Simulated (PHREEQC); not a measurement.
PHREEQC input (Pitzer model, pitzer.dat):

```
SOLUTION 1
  temp 25
  pressure 100
  units mol/kgw
  pH 7 charge
  Cl 1
  Mg 0.5
  S(6) 0.15
  K 0.75
  Br 0.45
END
```

Output:

```
Initial solution 1.

-----------------------------Solution composition------------------------------

	Elements           Molality       Moles

	Br                4.500e-01   4.500e-01
	Cl                1.000e+00   1.000e+00
	K                 7.500e-01   7.500e-01
	Mg                5.000e-01   5.000e-01
	S(6)              1.500e-01   1.500e-01

----------------------------Description of solution----------------------------

                                       pH  =   6.321      Charge balance
                                       pe  =   4.000
    Specific Conductance (µS/cm,  25°C)  = 102438
                        Density (g/cm³)  =   1.09249
                               Volume (L)  =   1.03186
                        Activity of water  =   0.953
                 Ionic strength (mol/kgw)  =   2.400e+00
                       Mass of water (kg)  =   1.000e+00
                 Total alkalinity (eq/kg)  =   1.803e-14
                       Temperature (°C)  =  25.00
                           Pressure (atm)  = 100.00
                  Electrical balance (eq)  =  -3.211e-10
 Percent error, 100*(Cat-|An|)/(Cat+|An|)  =  -0.00
                               Iterations  =  10
                         Gamma iterations  =   4
                      Osmotic coefficient  =   0.93671
                         Density of water  =   1.00148
                                  Total H  = 1.110124e+02
                                  Total O  = 5.610622e+01

----------------------------Distribution of species----------------------------

                                                    MacInnes  MacInnes
                                MacInnes       Log       Log       Log    mole V
   Species          Molality    Activity  Molality  Activity     Gamma  cm³/mol

   H+              4.439e-07   4.773e-07    -6.353    -6.321     0.031      0.00
   OH-             7.334e-08   2.172e-08    -7.135    -7.663    -0.529      0.26
   H2O             5.551e+01   9.530e-01     1.744    -0.021     0.000     17.99
Br            4.500e-01
   Br-             4.500e-01   2.870e-01    -0.347    -0.542    -0.195     25.91
Cl            1.000e+00
   Cl-             1.000e+00   5.713e-01    -0.000    -0.243    -0.243     19.42
K             7.500e-01
   K+              7.500e-01   4.733e-01    -0.125    -0.325    -0.200     10.83
Mg            5.000e-01
   Mg+2            5.000e-01   1.511e-01    -0.301    -0.821    -0.520    -18.66
   MgOH+           6.766e-07   4.673e-07    -6.170    -6.330    -0.161     (0)
S(6)          1.500e-01
   SO4-2           1.500e-01   4.255e-03    -0.824    -2.371    -1.547     23.06
   HSO4-           3.060e-07   1.797e-07    -6.514    -6.745    -0.231     41.25

------------------------------Saturation indices-------------------------------

  Phase               SI** log IAP   log K(298 K, 100 atm)

  Arcanite         -1.18     -3.02   -1.84  K2SO4
  Bischofite       -6.02     -1.43    4.59  MgCl2:6H2O
  Brucite          -5.34    -16.15  -10.80  Mg(OH)2
  Carnallite       -6.45     -2.00    4.45  KMgCl3:6H2O
  Epsomite         -1.52     -3.34   -1.82  MgSO4:7H2O
  H2O(g)           -1.49     -0.02    1.47  H2O
  Hexahydrite      -1.78     -3.32   -1.53  MgSO4:6H2O
  Kainite          -3.47     -3.82   -0.35  KMgClSO4:3H2O
  Kieserite        -3.00     -3.21   -0.21  MgSO4:H2O
  Leonhardite      -2.25     -3.28   -1.02  MgSO4:4H2O
  Leonite          -2.10     -6.30   -4.19  K2Mg(SO4)2:4H2O
  MgCl2_2H2O      -15.81     -1.35   14.46  MgCl2:2H2O
  MgCl2_4H2O       -8.21     -1.39    6.82  MgCl2:4H2O
  Misenite        -45.88    -57.12  -11.24  K8H6(SO4)7
  Pentahydrite     -1.85     -3.30   -1.45  MgSO4:5H2O
  Schoenite        -1.73     -6.34   -4.60  K2Mg(SO4)2:6H2O
  Sylvite          -1.48     -0.57    0.91  KCl

**For a gas, SI = log10(fugacity). Fugacity = pressure * phi / 1 atm.
  For ideal gases, phi = 1.
```

This is a speciation only: nothing precipitates in the calculation. Under pressure, the constants of complexes without a molar volume in the database are unreliable. Rows of some solids may be left out of the saturation table. The pe isn't typed and stays at its default of 4, so the indices of metals, sulfur and redox gases mean little. Solids without a molar volume get a wrong pressure term in the table.
